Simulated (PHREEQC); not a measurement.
Dissolve 0.0031 mol ZnSO4, 0.29 mol CuCl2, 0.00011 mol NaF and 0.079 mol Na2SO4 per kg of water at 25 °C. Closed to the air; pH follows from the charge balance.

Equilibrium calculation in PHREEQC: ion-association model, wateq4f.dat.

Give the saturation index SI = log(IAP/K) of Halite (NaCl), Mirabilite (Na2SO4:10H2O), Antlerite (Cu3(OH)4SO4), Atacamite (Cu2(OH)3Cl), Tenorite (CuO), Chalcanthite (CuSO4:5H2O), before anything precipitates. Which could form?

Halite -3.05; Mirabilite -3.11; Antlerite +2.23; Atacamite +2.06; Tenorite -0.55; Chalcanthite -1.01. Supersaturated: Antlerite, Atacamite. (pH 4.23.)

Caution: at this ionic strength the ion-association model is outside its range; a Pitzer model would be the better tool where its parameters exist.

A positive SI says that a solid can form, not how fast.
